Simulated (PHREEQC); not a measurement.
Acid mine or pickling water: an equilibrium model

Model water analysis in mmol/kgw, 15 °C, pH 3.74, pe 10.9:

| constituent | mmol/kgw |
|---|---|
| Na | 6.1 |
| K | 0.192 |
| Ca | 2.27 |
| Mg | 0.304 |
| Cl | 1.75 |
| S(6) | 5.04 |
| Sr | 0.15 |
| Pb | 0.126 |
| B | 0.051 |
| Ba | 0.0145 |

Na is adjusted to close the charge balance.
Valence states are taken as typed.

The numbers come from PHREEQC with the ion-association model, phreeqc.dat.

**Question.** Give the saturation index SI = log(IAP/K) of Barite (BaSO4), Pb(OH)2 (Pb(OH)2), Celestite (SrSO4), before anything precipitates. Which could form?

**Answer.** Barite +2.05; Pb(OH)2 -5.43; Celestite -0.12. Supersaturated: Barite. (pH 3.74.)

A positive SI says that a solid can form, not how fast.
